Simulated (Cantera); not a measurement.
A freely propagating, adiabatic, planar premixed flame of 4.70 % C₂H₆, 20.1 % O₂, 75.2 % N₂, equivalence ratio 0.82, unburnt at 600 K and 3.20 bar; mixture-averaged transport, grid criteria slope 0.08 and curve 0.16, no radiation.

Detailed kinetics in Cantera: GRI-Mech 3.0 (53 species, 325 reactions). Burning velocities carry a grid error of a few per cent, more on coarse grids.

### Question
Predict: laminar burning velocity; thermal thickness; peak x(CH₃).

### Answer
- laminar burning velocity = 90.8 cm/s
- thermal thickness = 0.122 mm
- peak x(CH₃) = 0.00158
